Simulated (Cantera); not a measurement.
## Ignition delay

Mixture: C₂H₄ : O₂ : N₂ = 1 : 3.7 : 13.9 (molar parts), equivalence ratio 0.81, at 0.987 atm, adiabatic and at constant pressure. Ignition delay is the time to a rise of 400 K.

Model: GRI-Mech 3.0 (53 species, 325 reactions), integrated in Cantera. GRI-Mech 3.0 was tuned for natural gas; its chemistry of ethylene as a main component is partial and can be far from experiment.

| T0 (K) | delay (ms) |
|---|---|
| 1200 | 0.389 |
| 1275 | 0.137 |
| 1350 | 0.0753 |
| 1425 | 0.0489 |
| 1500 | 0.0347 |
| 1575 | 0.0259 |
| 1650 | 0.0201 |

- apparent activation energy between 1500 and 1650 K = 75 kJ/mol
